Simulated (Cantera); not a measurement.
Dilute partial oxidation

An isothermal, constant-pressure homogeneous reactor starts with 0.967 % C2H4, 2.32 % O2, 96.7 % N2, equivalence ratio 1.2, at 1273 K and 260000 Pa.

Detailed kinetics in Cantera: GRI-Mech 3.0 (53 species, 325 reactions). GRI-Mech 3.0 was tuned for natural gas; its chemistry of ethylene as a main component is partial and can be far from experiment. The temperature is held fixed by assumption; the heat of reaction is taken as removed at once.

```
t (s)       x C2H4      x O2     x CH3    x H2O2     x C2H     x N2O
--------  --------  --------  --------  --------  --------  --------
0.000400   0.00250    0.0129   7.63e-5   2.76e-6   6.70e-9   9.67e-9
0.000841  0.000798   0.00875   4.67e-5   4.75e-7   2.64e-9   1.81e-8
0.00177    2.06e-5   0.00453   1.55e-5   9.19e-8  4.92e-10   4.63e-8
0.00372     <1e-12   1.09e-5  7.59e-10   1.02e-8    <1e-12   1.04e-8
0.00783     <1e-12   2.98e-7  2.88e-10  8.84e-10    <1e-12   1.38e-9
0.0165      <1e-12   3.25e-8  1.76e-10  1.42e-10    <1e-12  7.05e-10
0.0346      <1e-12   5.28e-9  1.12e-10  2.67e-11    <1e-12  9.71e-10
0.0729      <1e-12  9.88e-10  6.61e-11  5.21e-12    <1e-12   1.66e-9
0.153       <1e-12  1.96e-10  3.55e-11  1.03e-12    <1e-12   2.30e-9
0.322       <1e-12  4.04e-11  1.80e-11    <1e-12    <1e-12   2.25e-9
0.678       <1e-12  8.69e-12  9.19e-12    <1e-12    <1e-12   1.45e-9
1.43        <1e-12  2.00e-12  4.90e-12    <1e-12    <1e-12  6.03e-10
3.00        <1e-12    <1e-12  2.74e-12    <1e-12    <1e-12  1.77e-10
```
x: mole fraction; the columns are a selection and need not sum to one.

Equilibrium at this temperature and pressure: C2H4 <1e-12, O2 <1e-12, CH3 <1e-12, H2O2 <1e-12, C2H <1e-12, N2O <1e-12 (gas phase only).
